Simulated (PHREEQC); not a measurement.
A made-up water analysis in mg/kgw, 15 °C, pH 3.15, pe 8.5: Na 1680; K 0.278; Ca 345; Mg 172; Cl 221; S(6) as SO4 4590; Sr 33.8; Zn 7.1; Mn(2) 5.38; B 0.875; Si as SiO2 7.09.

Valence states are taken as typed.

Computed with PHREEQC (ion-association model, phreeqc.dat).

```tsv
quantity	before	after
ionic strength (mol/kgw)	0.130	0.247
SO4-2 (mol/kgw)	0.0357	0.0666
Ca+2 (mol/kgw)	0.00497	0.00912
NaSO4- (mol/kgw)	0.00400	0.0117
Mg+2 (mol/kgw)	0.00386	0.00695
SI of Gypsum (CaSO4:2H2O)	-0.06	+0.29
SI of Quartz (SiO2)	+0.22	+0.53
```

Question: What was changed between the two runs?
A. K from 0.278 to 0.556 mg/kgw
B. Ca from 345 to 172 mg/kgw
C. all concentrations times 2 at the same typed pH
D. temperature from 15 to 30 °C at the same typed pH

Answer: C, all concentrations times 2 at the same typed pH

This is a speciation only: nothing precipitates in the calculation. Some of these states are supersaturated (in Celestite, Quartz (slow to form), Gypsum, for instance).
